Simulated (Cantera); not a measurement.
A closed system holds: 1 mol SiCl4, 0.069 mol C3H8, 250 mol H2, 0.12 mol CH4.

Cantera equilibrium calculation (NASA polynomials, part measured and part estimated; ideal gas, pure solids and liquids). Candidate condensed phases: C, C6H6, C7H8, C8H18, Si, SiC; 109 gas species. Mutual solubility and eutectic melting of coexisting phases are not modelled. The tables' values for SiCl3 are old estimates. Rates play no part.

Task: What condenses at these points (T in °C, P in Pa): (1425, 240); (1275, 42000); (1475, 7500); (1625, 560); (1525, 7500)?

Result: 
```
T (°C)  P in Pa  condensed phases  Si condensed (%)
------  -------  ----------------  ----------------
1425        240          Si + SiC              72.4
1275      42000          Si + SiC              81.6
1475       7500          Si + SiC              80.8
1625        560               SiC              31.8
1525       7500          Si + SiC              80.8
```
